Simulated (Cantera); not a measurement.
What does this Cantera script print?

```python
import numpy as np
import cantera as ct

gas = ct.Solution("gri30.yaml")
gas.TPX = 423, 1000000, {'C2H6': 1, 'O2': 2.33, 'N2': 11.7}
flame = ct.FreeFlame(gas, width=0.008)
flame.set_refine_criteria(ratio=3, slope=0.08, curve=0.16)
flame.transport_model = "mixture-averaged"
flame.solve(loglevel=0, auto=True)
z, T = flame.grid, flame.T
thick = (T[-1] - T[0]) / np.gradient(T, z).max()
show = ['C2H6', 'O2', 'NO', 'CH3', 'C2H2', 'O']
print(f"laminar burning velocity  {flame.velocity[0] * 100:.3f} cm/s")
print(f"burnt temperature         {T[-1]:.1f} K")
print(f"thermal thickness         {thick * 1e3:.4f} mm")
print(f"grid points               {len(z)}")
z0 = z[flame.heat_release_rate.argmax()]
print(f"{'z/mm':>9s}{'T/K':>9s}{'u/(m/s)':>9s}" + "".join(f"{s:>11s}" for s in show))
rows = []
for k in (-3, -2, -1.5, -1, -0.5, -0.25, 0, 0.25, 0.5, 1, 2, 4, 8):
    zz = z0 + k * thick
    rows.append([k * thick, np.interp(zz, z, T), np.interp(zz, z, flame.velocity),
                 *(np.interp(zz, z, flame.X[gas.species_index(s)]) for s in show)])
    print(f"{rows[-1][0] * 1e3:9.3f}{rows[-1][1]:9.1f}{rows[-1][2]:9.3f}" + "".join(f"{x:11.3e}" for x in rows[-1][3:]))
```

It prints:

```
laminar burning velocity  9.803 cm/s
burnt temperature         1816.0 K
thermal thickness         0.1739 mm
grid points               123
     z/mm      T/K  u/(m/s)       C2H6         O2         NO        CH3       C2H2          O
   -0.522    423.8    0.099  6.632e-02  1.544e-01  4.520e-13  8.198e-16  2.977e-07  1.501e-20
   -0.348    431.6    0.101  6.593e-02  1.531e-01  5.534e-12  1.502e-14  4.530e-06  3.711e-18
   -0.261    456.1    0.107  6.516e-02  1.503e-01  2.860e-11  1.822e-13  2.299e-05  1.211e-16
   -0.174    569.5    0.136  6.135e-02  1.388e-01  3.195e-10  1.839e-11  1.518e-04  2.795e-14
   -0.087    934.5    0.229  4.296e-02  9.989e-02  8.505e-09  5.343e-08  8.012e-04  2.225e-10
   -0.043   1246.2    0.311  2.107e-02  6.357e-02  6.050e-08  2.904e-05  1.563e-03  4.457e-07
    0.000   1557.8    0.395  2.368e-03  2.676e-02  1.706e-07  3.715e-04  2.936e-03  1.010e-05
    0.043   1707.6    0.435  1.569e-04  1.062e-02  2.626e-07  3.355e-04  4.025e-03  6.437e-06
    0.087   1763.6    0.450  5.035e-05  5.239e-03  3.135e-07  2.464e-04  4.078e-03  2.501e-06
    0.174   1801.1    0.459  1.708e-05  1.954e-03  3.395e-07  1.429e-04  3.840e-03  5.747e-07
    0.348   1818.5    0.463  5.242e-06  5.426e-04  3.345e-07  7.670e-05  3.634e-03  9.281e-08
    0.695   1824.1    0.465  2.383e-06  8.736e-05  3.106e-07  5.132e-05  3.506e-03  1.282e-08
    1.391   1824.0    0.465  1.573e-06  6.799e-06  2.749e-07  4.140e-05  3.352e-03  2.655e-09
```

Cantera simulation using GRI-Mech 3.0 (53 species, 325 reactions); the numbers are that mechanism's predictions, not measurements. Burning velocities carry a grid error of a few per cent, more on coarse grids.
